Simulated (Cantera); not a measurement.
Charge: 1 mol SiF4, 0.73 mol C3H8, 680 mol H2.

Cantera equilibrium calculation (NASA polynomials, part measured and part estimated; ideal gas, pure solids and liquids). Candidate condensed phases: C, C6H6, C7H8, C8H18, Si, SiC; 113 gas species. The tables' values for SiF2, SiF3 are old estimates. Kinetics and transport are ignored.

Q: What condenses at these points (T in K, P in Pa): (1998, 32000); (1773, 100000); (1998, 320); (2073, 100); (1873, 320); (2023, 100000)?

A: 
```json
[
 {"T (K)": "1998", "P in Pa": "32000", "condensed phases": "C + SiC", "Si condensed (%)": "87.8"},
 {"T (K)": "1773", "P in Pa": "100000", "condensed phases": "C + SiC", "Si condensed (%)": "75.2"},
 {"T (K)": "1998", "P in Pa": "320", "condensed phases": "C + SiC", "Si condensed (%)": "29.2"},
 {"T (K)": "2073", "P in Pa": "100", "condensed phases": "C", "Si condensed (%)": "0.0"},
 {"T (K)": "1873", "P in Pa": "320", "condensed phases": "C + SiC", "Si condensed (%)": "83.4"},
 {"T (K)": "2023", "P in Pa": "100000", "condensed phases": "SiC", "Si condensed (%)": "85.8"}
]
```
